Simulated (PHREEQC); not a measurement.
Part of a PHREEQC output (ion-association model, wateq4f.dat) (species under 1e-09 mol/kgw left out):

```
Initial solution 1.

-----------------------------Solution composition------------------------------

	Elements           Molality       Moles

	Br                7.100e-02   7.100e-02
	Cl                1.380e-03   1.380e-03
	Fe(3)             4.600e-04   4.600e-04

----------------------------Description of solution----------------------------

                                       pH  =   1.225      Charge balance
                                       pe  =   4.000
                        Activity of water  =   0.998
                 Ionic strength (mol/kgw)  =   7.369e-02
                       Mass of water (kg)  =   1.000e+00
                 Total alkalinity (eq/kg)  =  -7.192e-02
                       Temperature (°C)  =  25.00
                  Electrical balance (eq)  =   2.145e-16
 Percent error, 100*(Cat-|An|)/(Cat+|An|)  =   0.00
                               Iterations  =  14
                                  Total H  = 1.110835e+02
                                  Total O  = 5.550624e+01

----------------------------Distribution of species----------------------------

                                               Log       Log       Log    mole V
   Species          Molality    Activity  Molality  Activity     Gamma  cm³/mol

   H+              7.102e-02   5.951e-02    -1.149    -1.225    -0.077      0.00
   H2O             5.551e+01   9.976e-01     1.744    -0.001     0.000     18.07
Br            7.100e-02
   Br-             7.100e-02   5.671e-02    -1.149    -1.246    -0.098     (0)
Cl            1.380e-03
   Cl-             1.373e-03   1.080e-03    -2.862    -2.967    -0.104     (0)
   FeCl+2          6.894e-06   2.854e-06    -5.162    -5.545    -0.383     (0)
   FeCl2+          1.723e-08   1.376e-08    -7.764    -7.861    -0.098     (0)
Fe(3)         4.600e-04
   Fe+3            4.300e-04   8.753e-05    -3.367    -4.058    -0.691     (0)
   FeOH+2          2.288e-05   9.473e-06    -4.640    -5.024    -0.383     (0)
   FeCl+2          6.894e-06   2.854e-06    -5.162    -5.545    -0.383     (0)
   Fe2(OH)2+4      8.808e-08   2.415e-09    -7.055    -8.617    -1.562     (0)
   Fe(OH)2+        6.521e-08   5.258e-08    -7.186    -7.279    -0.093     (0)
   FeCl2+          1.723e-08   1.376e-08    -7.764    -7.861    -0.098     (0)

------------------------------Saturation indices-------------------------------

  Phase               SI** log IAP   log K(298 K,   1 atm)

  Fe(OH)2.7Cl.3     1.40     -1.64   -3.04  Fe(OH)2.7Cl0.3
  Fe(OH)3(a)       -5.28     -0.38    4.89  Fe(OH)3
  Goethite          0.62     -0.38   -1.00  FeOOH
  H2(g)           -10.45    -13.60   -3.15  H2
  H2O(g)           -1.51     -0.00    1.51  H2O
  Hematite          3.24     -0.77   -4.01  Fe2O3
  Maghemite        -7.15     -0.77    6.39  Fe2O3
  O2(g)           -62.29    -65.18   -2.89  O2

**For a gas, SI = log10(fugacity). Fugacity = pressure * phi / 1 atm.
  For ideal gases, phi = 1.
```

Task: What share of the Fe does its main species hold, and what mean charge does dissolved Fe carry?

Result: Fe+3 holds 93 % of the Fe; over all its species the charge per Fe is 2.93.

No solid was allowed to form. Saturation is exceeded, for instance for Hematite (slow to form), Goethite (slow to form); the values hold only as long as no solid forms. Rows of some solids may be left out of the saturation table. The pe isn't typed and stays at its default of 4, so the indices of metals, sulfur and redox gases mean little.
